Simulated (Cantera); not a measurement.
An adiabatic, constant-volume homogeneous reactor starts with 5.27 % CH₄, 19.9 % O₂, 74.9 % N₂, at 1098 K and 9.87 atm.

Cantera simulation using GRI-Mech 3.0 (53 species, 325 reactions); the numbers are that mechanism's predictions, not measurements.

One state of this run: T (K) = 2455; P (bar) = 22.4; x CH₄ = <1e-12; x O₂ = 0.0905; x N₂O = 3.26e-6; x CH₂O = 3.25e-12; x H₂O₂ = 9.31e-7. x: mole fraction; the columns are a selection and need not sum to one.

Question: Which value of t (s) does it belong to?
(A) 0.00630
(B) 1.38e-5
(C) 1.00e-6
(D) 0.0151

Answer: D, 0.0151
